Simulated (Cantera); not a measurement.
Thermodynamics of chemical vapour transport, feed MgO + Cl2

Feed: 1 mol MgO, 0.013 mol Cl2.

Method: chemical equilibrium by Gibbs-energy minimisation in Cantera with the NASA 1993 tables (ideal gas, pure condensed phases). Candidate condensed phases: Mg, MgCl2, MgO; 11 gas species. Mutual solubility and eutectic melting of coexisting phases are not modelled. Rates play no part.

### Question
Map the stable condensed phases over T = 700, 800, 900, 1000, 1100, 1200, 1300, 1400, 1500, 1600, 1700 K and P in Pa = 1000, 2000, 4000, 7900, 16000, 32000, 63000, 130000, 250000, 500000, 1000000.

### Answer
```
T in K \ P in Pa
            1000    2000    4000    7900   16000   32000   63000  130000  250000  500000 1000000
   1700        A       A       A       A       A       A       A       A       A       B       B
   1600        A       A       A       A       A       A       A       A       B       B       B
   1500        A       A       A       A       A       A       A       B       B       B       B
   1400        A       A       A       A       A       A       A       B       B       B       B
   1300        A       A       A       A       A       A       B       B       B       B       B
   1200        A       A       A       A       A       B       B       B       B       B       B
   1100        A       A       A       A       B       B       B       B       B       B       B
   1000        A       A       B       B       B       B       B       B       B       B       B
    900        B       B       B       B       B       B       B       B       B       B       B
    800        B       B       B       B       B       B       B       B       B       B       B
    700        B       B       B       B       B       B       B       B       B       B       B
```
A: MgO; B: MgCl2 + MgO.
